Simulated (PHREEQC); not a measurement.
Consider water at 20 °C with 17 mmol/kgw Fe2(SO4)3. Closed to the air; pH follows from the charge balance.

Equilibrium calculation in PHREEQC: ion-association model, wateq4f.dat.

Question: Give the saturation index SI = log(IAP/K) of Goethite (FeOOH), Fe(OH)3(a) (Fe(OH)3), before anything precipitates. Which could form?

Answer: Goethite +5.49; Fe(OH)3(a) -0.22. Supersaturated: Goethite. (pH 2.73.)
